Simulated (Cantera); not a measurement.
Mixture: C2H4 : O2 : N2 = 1 : 2.31 : 8.68 (molar parts), equivalence ratio 1.3, at 740000 Pa, adiabatic and at constant pressure. Ignition delay is the time to a rise of 400 K.

Cantera simulation using GRI-Mech 3.0 (53 species, 325 reactions); the numbers are that mechanism's predictions, not measurements. GRI-Mech 3.0 was tuned for natural gas; its chemistry of ethylene as a main component is partial and can be far from experiment.

Problem. Predict: delay at 1175 K; delay at 1250 K; delay at 1325 K; delay at 1400 K; delay at 1475 K; delay at 1550 K; delay at 1625 K; apparent activation energy between 1475 and 1625 K.

Solution. 
```json
{
 "delay at 1175 K": "1.69 ms",
 "delay at 1250 K": "0.258 ms",
 "delay at 1325 K": "52.4 µs",
 "delay at 1400 K": "15.5 µs",
 "delay at 1475 K": "7.43 µs",
 "delay at 1550 K": "4.57 µs",
 "delay at 1625 K": "3.18 µs",
 "apparent activation energy between 1475 and 1625 K": "110 kJ/mol"
}
```
